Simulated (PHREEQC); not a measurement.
**Alkaline etch or developer**

Consider water at 90 °C with 0.21 mol/kgw NH3, 0.00045 mol/kgw K2SiO3 and 4.6e-05 mol/kgw (CH3)4NCl. Closed to the air; pH follows from the charge balance.

The numbers come from PHREEQC with the ion-association model, wateq4f.dat.

**Question.** Give the saturation index SI = log(IAP/K) of Chalcedony (SiO2), SiO2(a) (SiO2), before anything precipitates. Which could form?

**Answer.** Chalcedony -1.12; SiO2(a) -1.78. All of them are undersaturated. (pH 9.75.)

(CH3)4N+ isn't in the database: it is added as a free cation with an ion size of 4 Å. Constants without temperature data keep their 25 °C values here.

A positive SI says that a solid can form, not how fast.
